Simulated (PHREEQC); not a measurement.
PHREEQC input (ion-association model, wateq4f.dat):

```
SOLUTION 1
  temp 25
  units mg/L
  pH 2.59
  pe 9.2
  Na 392
  K 8.86
  Ca 88.4
  Mg 39.4
  Cl 264
  S(6) 1060 as SO4
  Br 1.96
END
```

Output (species under 1e-12 mol/kgw left out):

```
Initial solution 1.

-----------------------------Solution composition------------------------------

	Elements           Molality       Moles

	Br                2.458e-05   2.458e-05
	Ca                2.210e-03   2.210e-03
	Cl                7.460e-03   7.460e-03
	K                 2.270e-04   2.270e-04
	Mg                1.624e-03   1.624e-03
	Na                1.708e-02   1.708e-02
	S(6)              1.105e-02   1.105e-02

----------------------------Description of solution----------------------------

                                       pH  =   2.590
                                       pe  =   9.200
                        Activity of water  =   0.999
                 Ionic strength (mol/kgw)  =   3.626e-02
                       Mass of water (kg)  =   1.000e+00
                 Total alkalinity (eq/kg)  =  -4.216e-03
                       Temperature (°C)  =  25.00
                  Electrical balance (eq)  =  -4.024e-04
 Percent error, 100*(Cat-|An|)/(Cat+|An|)  =  -0.79
                               Iterations  =   4
                                  Total H  = 1.110166e+02
                                  Total O  = 5.555044e+01

----------------------------Distribution of species----------------------------

                                               Log       Log       Log    mole V
   Species          Molality    Activity  Molality  Activity     Gamma  cm³/mol

   H+              2.966e-03   2.570e-03    -2.528    -2.590    -0.062      0.00
   OH-             4.676e-12   3.892e-12   -11.330   -11.410    -0.080     (0)
   H2O             5.551e+01   9.993e-01     1.744    -0.000     0.000     18.07
Br            2.458e-05
   Br-             2.458e-05   2.063e-05    -4.610    -4.686    -0.076     (0)
Ca            2.210e-03
   Ca+2            1.545e-03   7.926e-04    -2.811    -3.101    -0.290     (0)
   CaSO4           6.527e-04   6.581e-04    -3.185    -3.182     0.004     (0)
   CaHSO4+         1.181e-05   9.910e-06    -4.928    -5.004    -0.076     (0)
Cl            7.460e-03
   Cl-             7.460e-03   6.218e-03    -2.127    -2.206    -0.079     (0)
K             2.270e-04
   K+              2.207e-04   1.839e-04    -3.656    -3.735    -0.079     (0)
   KSO4-           6.356e-06   5.377e-06    -5.197    -5.269    -0.073     (0)
Mg            1.624e-03
   Mg+2            1.078e-03   5.636e-04    -2.967    -3.249    -0.282     (0)
   MgSO4           5.453e-04   5.498e-04    -3.263    -3.260     0.004     (0)
Na            1.708e-02
   Na+             1.674e-02   1.408e-02    -1.776    -1.851    -0.075     (0)
   NaSO4-          3.472e-04   2.937e-04    -3.459    -3.532    -0.073     (0)
S(6)          1.105e-02
   SO4-2           8.253e-03   4.162e-03    -2.083    -2.381    -0.297     (0)
   HSO4-           1.238e-03   1.040e-03    -2.907    -2.983    -0.076     (0)
   CaSO4           6.527e-04   6.581e-04    -3.185    -3.182     0.004     (0)
   MgSO4           5.453e-04   5.498e-04    -3.263    -3.260     0.004     (0)
   NaSO4-          3.472e-04   2.937e-04    -3.459    -3.532    -0.073     (0)
   CaHSO4+         1.181e-05   9.910e-06    -4.928    -5.004    -0.076     (0)
   KSO4-           6.356e-06   5.377e-06    -5.197    -5.269    -0.073     (0)

------------------------------Saturation indices-------------------------------

  Phase               SI** log IAP   log K(298 K,   1 atm)

  Brucite         -14.91      1.93   16.84  Mg(OH)2
  Epsomite         -3.49     -5.63   -2.14  MgSO4:7H2O
  Gypsum           -0.90     -5.48   -4.58  CaSO4:2H2O
  H2(g)           -23.58    -26.73   -3.15  H2
  H2O(g)           -1.51     -0.00    1.51  H2O
  Halite           -5.64     -4.06    1.58  NaCl
  Mirabilite       -4.97     -6.09   -1.11  Na2SO4:10H2O
  O2(g)           -36.03    -38.92   -2.89  O2
  Portlandite     -20.72      2.08   22.80  Ca(OH)2
  Thenardite       -5.90     -6.08   -0.18  Na2SO4

**For a gas, SI = log10(fugacity). Fugacity = pressure * phi / 1 atm.
  For ideal gases, phi = 1.
```

No solid was allowed to form. Rows of some solids may be left out of the saturation table.
